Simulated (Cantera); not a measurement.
Standard-state values (1 bar) from the NASA 1993 polynomials, evaluated with Cantera. Values are per mole of reaction as written; species without (g) are pure solids or liquids, kept so even where they would boil at 1 bar.

2 Hg(g) + NO2(g) = N(g) + 2 HgO, with ΔH° = 134.2 kJ and ΔS° = -296.1 J/K at 300 K.

Question: How far is the shortcut ΔG° ≈ ΔH°(300 K) − T·ΔS°(300 K) from the full temperature-dependent value at 375, 425, 475, 525, 575, 625, 675, 725, 775, 825 K?

Answer: 
```tsv
T (K)	shortcut (kJ)	full (kJ)	difference (kJ)	difference in log10 K
375	245.2	245.0	0.3	-0.04
425	260.0	259.3	0.7	-0.09
475	274.8	273.4	1.4	-0.16
525	289.6	287.3	2.3	-0.23
575	304.4	301.1	3.4	-0.31
625	319.2	314.6	4.6	-0.39
675	334.1	328.0	6.1	-0.47
725	348.9	341.2	7.6	-0.55
775	363.7	354.3	9.4	-0.63
825	378.5	367.2	11.2	-0.71
```
The shortcut ignores the heat-capacity change of the reaction.
